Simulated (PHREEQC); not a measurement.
PHREEQC input (ion-association model, wateq4f.dat):

```
SOLUTION_MASTER_SPECIES
  An  An-  0  An  62.0  # stands for a non-complexing anion
SOLUTION_SPECIES
  An- = An-
    -log_k 0
    -gamma 3.0 0
PHASES
  Fix_H+
    H+ = H+
    -log_k 0
SOLUTION 1
  temp 25
  units mmol/kgw
  pH 7 charge
  S(6) 0.00052
  Na 5.00104
  Cl 0.05
  Cd 0.025
  An 5
END
SELECTED_OUTPUT 1
  -reset false
  -pH true
  -pe true
  -ionic_strength true
  -water true
  -totals Cd Cl Na S S(-2) S(6)
  -molalities Hfo_wOH Hfo_wOH2+ Hfo_wO- Hfo_sOH Hfo_sOH2+ Hfo_sO- Hfo_wSO4- Hfo_wOHSO4-2 Hfo_sOCd+ Hfo_wOCd+
  -saturation_indices Cd(OH)2 CdOHCl Halite Mirabilite
USER_PUNCH 1
  -headings sigma psi
  10 PUNCH EDL("sigma", "Hfo"), EDL("psi", "Hfo")
PRINT
  -reset false
USE solution 1
SURFACE 1
  Hfo_wOH 4.49438e-05 600 0.02
  Hfo_sOH 1.1236e-06
EQUILIBRIUM_PHASES 1
  Fix_H+ -4 HAn 10
    -force_equality true
  O2(g) -0.68 10
END
# ... the last block is repeated for the other 12 points of pH, with NaOH or the acid as the point needs
```

Selected output (columns that matter, 13 of 13 rows; pH added in front):

```
pH	mu	Cd	Na	S	m_Hfo_wOH	m_Hfo_wOH2+	m_Hfo_wO-	m_Hfo_sOH	si_Cd(OH)2	si_CdOHCl	si_Halite	si_Mirabilite	sigma	psi
4	0.0051942	2.5e-05	0.005001	1.1287e-09	2.1038e-05	2.2945e-05	4.4191e-07	5.3202e-07	-10.388	-8.5933	-8.2518	-12.647	0.17866	0.19239
4.67	0.0051058	2.4998e-05	0.005001	6.0778e-09	2.7593e-05	1.5728e-05	1.1089e-06	6.963e-07	-9.0467	-7.922	-8.2513	-11.912	0.1132	0.16943
5.33	0.005085	2.4965e-05	0.005001	4.2926e-08	3.1393e-05	1.1026e-05	2.0476e-06	7.6907e-07	-7.727	-7.2623	-8.2511	-11.062	0.067146	0.14283
6	0.0050784	2.4623e-05	0.005001	2.4429e-07	3.348e-05	7.9491e-06	3.2303e-06	5.6644e-07	-6.393	-6.5982	-8.2511	-10.306	0.037421	0.11325
6.67	0.0050744	2.3862e-05	0.005001	4.7417e-07	3.4284e-05	5.9311e-06	4.5398e-06	9.9079e-08	-5.0667	-5.9419	-8.251	-10.018	0.019661	0.081751
7.33	0.0050729	2.196e-05	0.0050061	5.1578e-07	3.2891e-05	4.1478e-06	5.9748e-06	7.9235e-09	-3.7832	-5.3184	-8.2505	-9.9807	0.0096819	0.05083
8	0.0050671	1.502e-05	0.0050214	5.1921e-07	2.4271e-05	1.2813e-06	1.0532e-05	1.2811e-09	-2.6104	-4.8154	-8.249	-9.9746	0.005852	0.033566
8.67	0.005064	7.9951e-06	0.0050399	5.1982e-07	1.2146e-05	2.0222e-07	1.6713e-05	3.5794e-10	-1.5551	-4.4298	-8.2472	-9.9704	0.0039672	0.02358
9.33	0.0050781	4.2338e-06	0.005066	5.1997e-07	4.7673e-06	2.5388e-08	2.0508e-05	1.1362e-10	-0.5616	-4.0962	-8.2449	-9.9658	0.0022761	0.013822
10	0.0051611	2.8327e-06	0.0051554	5.1999e-07	1.7616e-06	3.2118e-09	2.2135e-05	3.9191e-11	0.3662	-3.8387	-8.2378	-9.952	0.00028304	0.0017252
10.67	0.0055595	2.6677e-06	0.0055578	5.2e-07	9.4206e-07	8.9203e-10	2.2792e-05	2.0795e-11	0.926	-3.95	-8.2074	-9.894	-0.0036898	-0.021077
11.33	0.0073981	3.1078e-06	0.0073981	5.2e-07	7.3898e-07	5.3383e-10	2.3435e-05	1.6658e-11	1.1398	-4.401	-8.0926	-9.6758	-0.012407	-0.053168
12	0.016464	4.6701e-06	0.016465	5.2e-07	6.05e-07	3.3365e-10	2.5132e-05	1.4746e-11	1.3097	-4.9179	-7.778	-9.0869	-0.038613	-0.085867
```

Along this series the solution becomes supersaturated in solids that the run did not let form, among them Cd(OH)2. Complexes and solids missing from the database can't appear.
